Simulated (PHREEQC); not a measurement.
Synthetic water in mg/kgw, 45 °C, pH 3.58, pe 9.7: Na 5.33; K 9.78; Ca 78.1; Mg 15.3; Cl 47.2; S(6) as SO4 235; Al 0.0251; Ba 2.52.

Valence states are taken as typed.

Equilibrium calculation in PHREEQC: ion-association model, wateq4f.dat.

Precipitation was switched off in this run.

Order these Al species by the share of Al that they hold, largest first: Al(SO4)2-, Al+3, Al(OH)2+, AlOH+2, AlSO4+.

AlSO4+ (68 %), Al+3 (27 %), Al(SO4)2- (3.0 %), AlOH+2 (2.3 %), Al(OH)2+ (0.24 %)

The pH is 3.58 and the ionic strength 0.00909 mol/kgw. Saturation is exceeded, for instance for Barite; the values hold only as long as no solid forms. Constants without temperature data keep their 25 °C values here.
